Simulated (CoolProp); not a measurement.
A single-stage vapour-compression cycle with R1234ze(E): evaporating at 322.15 K (dew point), condensing at 350.15 K (bubble point), superheat 5 K, subcooling 5 K, compressor efficiency 0.8, no pressure losses. Each further row changes one setting.

Model: reference Helmholtz-energy equation of state, Thol 2016, in CoolProp.

```
case                              cooling COP  pressure ratio  discharge temperature (K)  refrigerating effect (kJ/kg)  volumetric capacity (kJ/m³)
--------------------------------  -----------  --------------  -------------------------  ----------------------------  ---------------------------
as stated                                7.57            1.94                      356.6                           117                         5880
evaporating temperature 327.15 K         9.62            1.71                      356.4                           119                         6880
condensing temperature 345.15 K          9.64            1.73                      351.3                           125                         6290
subcooling 10 K                          8.10            1.94                      356.6                           125                         6290
superheat 15 K                           7.73            1.94                      365.8                           128                         6060
compressor efficiency 0.7                6.62            1.94                      358.3                           117                         5880
```
